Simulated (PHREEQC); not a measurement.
PHREEQC input (ion-association model, phreeqc.dat):

```
SOLUTION 1
  temp 82
  units mol/kgw
  pH 7 charge
  S(6) 0.26327
  Zn 0.25
  Na 0.00054
END
```

Output (species under 1e-08 mol/kgw left out):

```
Initial solution 1.

-----------------------------Solution composition------------------------------

	Elements           Molality       Moles

	Na                5.400e-04   5.400e-04
	S(6)              2.633e-01   2.633e-01
	Zn                2.500e-01   2.500e-01

----------------------------Description of solution----------------------------

                                       pH  =   2.571      Charge balance
                                       pe  =   4.000
    Specific Conductance (µS/cm,  82°C)  = 35581
                        Density (g/cm³)  =   1.00969
                               Volume (L)  =   1.03168
                        Activity of water  =   0.994
                 Ionic strength (mol/kgw)  =   4.803e-01
                       Mass of water (kg)  =   1.000e+00
                 Total alkalinity (eq/kg)  =  -2.600e-02
                       Temperature (°C)  =  82.00
                  Electrical balance (eq)  =   5.288e-10
 Percent error, 100*(Cat-|An|)/(Cat+|An|)  =   0.00
                               Iterations  =  12
                                  Total H  = 1.110384e+02
                                  Total O  = 5.655930e+01

----------------------------Distribution of species----------------------------

                                               Log       Log       Log    mole V
   Species          Molality    Activity  Molality  Activity     Gamma  cm³/mol

   H+              3.606e-03   2.687e-03    -2.443    -2.571    -0.128      0.00
   H2O             5.551e+01   9.940e-01     1.744    -0.003     0.000     18.56
Na            5.400e-04
   Na+             4.922e-04   3.376e-04    -3.308    -3.472    -0.164      0.82
   NaSO4-          4.775e-05   3.188e-05    -4.321    -4.496    -0.175     16.28
S(6)          2.633e-01
   ZnSO4           9.493e-02   1.060e-01    -1.023    -0.975     0.048     16.69
   SO4-2           7.847e-02   1.391e-02    -1.105    -1.857    -0.751     19.15
   Zn(SO4)2-2      3.371e-02   8.297e-03    -1.472    -2.081    -0.609     14.82
   HSO4-           2.239e-02   1.577e-02    -1.650    -1.802    -0.152     42.23
   NaSO4-          4.775e-05   3.188e-05    -4.321    -4.496    -0.175     16.28
Zn            2.500e-01
   Zn+2            1.214e-01   2.249e-02    -0.916    -1.648    -0.732    -26.57
   ZnSO4           9.493e-02   1.060e-01    -1.023    -0.975     0.048     16.69
   Zn(SO4)2-2      3.371e-02   8.297e-03    -1.472    -2.081    -0.609     14.82
   ZnOH+           4.884e-07   3.440e-07    -6.311    -6.463    -0.152     (0)

------------------------------Saturation indices-------------------------------

  Phase               SI** log IAP   log K(355 K,   1 atm)

  H2(g)           -13.37    -16.50   -3.13  H2
  H2O(g)           -0.30     -0.00    0.30  H2O
  O2(g)           -40.84    -43.95   -3.11  O2
  Zn(OH)2(e)       -8.01      3.49   11.50  Zn(OH)2

**For a gas, SI = log10(fugacity). Fugacity = pressure * phi / 1 atm.
  For ideal gases, phi = 1.
```

No solid was allowed to form. Constants without temperature data keep their 25 °C values here. Rows of some solids may be left out of the saturation table. The pe isn't typed and stays at its default of 4, so the indices of metals, sulfur and redox gases mean little. The printed conductance leaves out ions that have no diffusion coefficient in the database. Solids whose constants lack an enthalpy keep their 25 °C log K in the table.
